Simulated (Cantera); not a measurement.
An adiabatic, constant-volume homogeneous reactor starts with C2H4 : O2 : N2 = 1 : 5.17 : 19.4 (molar parts), at 1225 K and 100000 Pa.

Cantera simulation using GRI-Mech 3.0 (53 species, 325 reactions); the numbers are that mechanism's predictions, not measurements. GRI-Mech 3.0 was tuned for natural gas; its chemistry of ethylene as a main component is partial and can be far from experiment.

One state of this run: T (K) = 2652; P (bar) = 2.20; x C2H4 = <1e-12; x O2 = 0.0822; x H2O = 0.0684; x CH3 = <1e-12; x CH2 = <1e-12; x HO2 = 1.03e-5; x C2H6 = <1e-12. x: mole fraction; the columns are a selection and need not sum to one.

**Question.** Which value of t (s) does it belong to?
A. 0.00129
B. 7.36e-5
C. 1.76e-5
D. 4.19e-6

**Answer.** A, 0.00129
